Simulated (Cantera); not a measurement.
Source: NASA polynomial tables (part measured, part estimated), evaluated in Cantera. Values are per mole of reaction as written; species without (g) are pure solids or liquids, kept so even where they would boil at 1 bar.

**Question.** Between 425 and 875 K, where is each reaction favourable under standard conditions?
- CH3Cl(g) + 4 TiCl4(g) → 2 HCl(g) + 4 TiCl3 + CHCl3(g)

**Answer.** 
- CH3Cl(g) + 4 TiCl4(g) → 2 HCl(g) + 4 TiCl3 + CHCl3(g): ΔG° is 139 kJ at 425 K and 304 kJ at 875 K; it stays positive (K < 1). ΔH° is 4 kJ and ΔS° -342 J/K at 875 K.
